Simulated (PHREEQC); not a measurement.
PHREEQC input (Pitzer model, pitzer.dat):

```
SOLUTION 1
  temp 20
  units mol/kgw
  pH 7 charge
  Cl 0.6528
  K 0.091
  Sr 0.28
  Na 0.0018
END
```

Output:

```
Initial solution 1.

-----------------------------Solution composition------------------------------

	Elements           Molality       Moles

	Cl                6.528e-01   6.528e-01
	K                 9.100e-02   9.100e-02
	Na                1.800e-03   1.800e-03
	Sr                2.800e-01   2.800e-01

----------------------------Description of solution----------------------------

                                       pH  =   6.919      Charge balance
                                       pe  =   4.000
    Specific Conductance (µS/cm,  20°C)  = 44564
                        Density (g/cm³)  =   1.04053
                               Volume (L)  =   1.01033
                        Activity of water  =   0.984
                 Ionic strength (mol/kgw)  =   9.328e-01
                       Mass of water (kg)  =   1.000e+00
                 Total alkalinity (eq/kg)  =   2.197e-15
                       Temperature (°C)  =  20.00
                  Electrical balance (eq)  =   2.129e-11
 Percent error, 100*(Cat-|An|)/(Cat+|An|)  =   0.00
                               Iterations  =   5
                         Gamma iterations  =   3
                      Osmotic coefficient  =   0.87497
                         Density of water  =   0.99820
                                  Total H  = 1.110124e+02
                                  Total O  = 5.550622e+01

----------------------------Distribution of species----------------------------

                                                    MacInnes  MacInnes
                                MacInnes       Log       Log       Log    mole V
   Species          Molality    Activity  Molality  Activity     Gamma  cm³/mol

   OH-             1.498e-07   5.583e-08    -6.825    -7.253    -0.429     -2.47
   H+              1.498e-07   1.206e-07    -6.825    -6.919    -0.094      0.00
   H2O             5.551e+01   9.840e-01     1.744    -0.007     0.000     18.05
Cl            6.528e-01
   Cl-             6.528e-01   3.960e-01    -0.185    -0.402    -0.217     18.73
K             9.100e-02
   K+              9.100e-02   5.942e-02    -1.041    -1.226    -0.185      9.65
Na            1.800e-03
   Na+             1.800e-03   1.282e-03    -2.745    -2.892    -0.147     -0.57
Sr            2.800e-01
   Sr+2            2.800e-01   6.796e-02    -0.553    -1.168    -0.615    -16.32

------------------------------Saturation indices-------------------------------

  Phase               SI** log IAP   log K(293 K,   1 atm)

  H2O(g)           -1.64     -0.01    1.63  H2O
  Halite           -4.86     -3.29    1.57  NaCl
  Sylvite          -2.47     -1.63    0.84  KCl

**For a gas, SI = log10(fugacity). Fugacity = pressure * phi / 1 atm.
  For ideal gases, phi = 1.
```

This is a speciation only: nothing precipitates in the calculation. Complexes and solids missing from the database can't appear. Rows of some solids may be left out of the saturation table. The pe isn't typed and stays at its default of 4, so the indices of metals, sulfur and redox gases mean little.
